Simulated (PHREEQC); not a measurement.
Nickel, zinc or cadmium bath: speciation

Consider water at 25 °C with 44 mmol/kgw CdSO4, 0.28 mmol/kgw NaCl and 1.3 mmol/kgw NiCl2. Closed to the air; pH follows from the charge balance.

Computed with PHREEQC (ion-association model, wateq4f.dat).

Q: Give the saturation index SI = log(IAP/K) of Morenosite (NiSO4:7H2O), Cd(OH)2 (Cd(OH)2), Ni(OH)2 (Ni(OH)2), CdOHCl (CdOHCl), before anything precipitates. Which could form?

A: Morenosite -3.27; Cd(OH)2 -3.61; Ni(OH)2 -2.17; CdOHCl -2.45. All of them are undersaturated. (pH 6.06.)

A positive SI says that a solid can form, not how fast.
